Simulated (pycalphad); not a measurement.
# Phase fractions of Al-1.05Si-1.47Zr (at.%)

Source of the numbers: pycalphad with the COST 507 light-alloy database (1999); pressure 1 atm. The database dates from 1999; later assessments differ in places, in temperatures and in the compounds included. Not assessed as a whole: an extrapolation from subsystems, which can miss ternary compounds. Phase fractions are per mole of atoms. Diffusion is slow at the low end, where real alloys seldom reach equilibrium.

```csv
T (K),liquid,AL3ZR,fcc,SIZR
1400,1.000,-,-,-
1325,0.984,0.016,-,-
1250,0.967,0.033,-,-
1175,___,___,-,-
1100,0.949,0.051,-,-
1025,___,___,-,-
950,0.943,0.057,-,-
875,-,0.019,0.962,0.019
800,-,0.018,0.962,0.020
725,-,0.017,0.962,0.021
650,-,0.017,0.962,0.021
575,-,0.017,0.962,0.021
500,-,0.017,0.962,0.021
```

Question: Complete the blanks.

Answer: 
- 1175, liquid: 0.955
- 1175, AL3ZR: 0.045
- 1025, liquid: 0.945
- 1025, AL3ZR: 0.055

Database names, with the compositions (at.%) that they take in these runs: AL3ZR: Al 75 Zr 25; SIZR: Si 50 Zr 50.
